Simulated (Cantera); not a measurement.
What does this Cantera script print?

```python
import numpy as np
import cantera as ct

gas_names = """
    O2 N2
""".split()
cond_names = """
    Ti(a) TiN(s) TiO(a) TiO2(ru) Ti2O3(b) Ti3O5(b) Ti4O7(s)
""".split()


def load(file, names, dense=False):
    # The tables refer to 1 bar. Condensed volumes are neglected.
    table = {s.name: s for s in ct.Species.list_from_file(file)}
    out = []
    for n in names:
        d = dict(table[n].input_data)
        d["thermo"] = dict(d["thermo"], **{"reference-pressure": 1e5})
        if dense:
            d["equation-of-state"] = {"model": "constant-volume", "density": "1e6 g/cm^3"}
        out.append(ct.Species.from_dict(d))
    return out


species = {s.name: s for s in load("nasa_gas.yaml", gas_names) + load("nasa_condensed.yaml", cond_names)}
T = 900
g = {n: (s.thermo.h(T) - T * s.thermo.s(T)) / (ct.gas_constant * T * np.log(10)) for n, s in species.items()}
valid = cond_names  # the entries whose range holds T


def stable(la, lb):
    # potentials (over RT ln 10) of the two non-metals from log10 p(O2) and log10 p(N2) in bar
    mu = {}
    mu["O"] = (g["O2"] + la) / 2
    mu["N"] = (g["N2"] + lb) / 2
    cost = {}
    for n in valid:
        c = species[n].composition
        cost[n] = (g[n] - sum(c.get(e, 0) * m for e, m in mu.items())) / c["Ti"]
    return min(cost, key=cost.get)


results = []
for lb in [1, -1.8, -4.6, -7.3, -10.1, -12.9, -15.7, -18.4, -21.2, -24]:
    row = [stable(la, lb) for la in [-45, -42.3, -39.6, -36.9, -34.2, -31.5, -28.8, -26.1, -23.4, -20.6, -17.9, -15.2, -12.5, -9.8, -7.1, -4.4, -1.7, 1]]
    results.append(row)
    print(f"{lb:6.1f}  " + " ".join(f"{valid.index(n):x}" for n in row))
print("key: " + ", ".join(f"{i:x} {n}" for i, n in enumerate(valid)))
```

Result:

```
   1.0  1 1 1 1 1 1 3 3 3 3 3 3 3 3 3 3 3 3
  -1.8  1 1 1 1 1 3 3 3 3 3 3 3 3 3 3 3 3 3
  -4.6  1 1 1 1 1 3 3 3 3 3 3 3 3 3 3 3 3 3
  -7.3  1 1 1 1 6 3 3 3 3 3 3 3 3 3 3 3 3 3
 -10.1  1 1 1 1 6 3 3 3 3 3 3 3 3 3 3 3 3 3
 -12.9  1 1 1 4 6 3 3 3 3 3 3 3 3 3 3 3 3 3
 -15.7  1 1 4 4 6 3 3 3 3 3 3 3 3 3 3 3 3 3
 -18.4  1 1 4 4 6 3 3 3 3 3 3 3 3 3 3 3 3 3
 -21.2  1 2 4 4 6 3 3 3 3 3 3 3 3 3 3 3 3 3
 -24.0  2 2 4 4 6 3 3 3 3 3 3 3 3 3 3 3 3 3
key: 0 Ti(a), 1 TiN(s), 2 TiO(a), 3 TiO2(ru), 4 Ti2O3(b), 5 Ti3O5(b), 6 Ti4O7(s)
```

Source: NASA polynomial tables (part measured, part estimated), evaluated in Cantera. TiN, TiO: taken at fixed stoichiometry. Not in the tables: Magnéli phases beyond Ti4O7, Ti2N.
